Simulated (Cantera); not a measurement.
Feed: 1 mol SiC, 0.2 mol CO₂, 2 mol N₂, held at 1800 K and 133 Pa.

These are equilibrium values from Cantera (NASA tables, ideal gas, pure condensed phases), not measurements of a reactor. Candidate condensed phases: C, Si, SiC, SiO₂, Si₂N₂O, Si₃N₄; 34 gas species. Kinetics and transport are ignored.

Base state: N₂ 0.833, CO 0.125, SiO 0.0414, Si 0.000443 (mole fractions); condensed: SiC(s).

Problem. What changes in the equilibrium state with this change: SiC replaced by Si?

Solution. 
```csv
species,before,after
N₂,0.833,0.831
SiO,0.0414,0.151
CO,0.125,0.0157
Si,0.000443,0.00238
Si₂,4.97e-7,1.44e-5
Si₂N,1.95e-6,5.65e-5
Si₂C,4.70e-6,2.53e-5
"SiC(s), mol",0.899,0.162
"Si(l), mol",0,0.469
```
Mutual solubility and eutectic melting of coexisting phases are not modelled. The tables' values for SiN are old estimates; treat these amounts as uncertain.
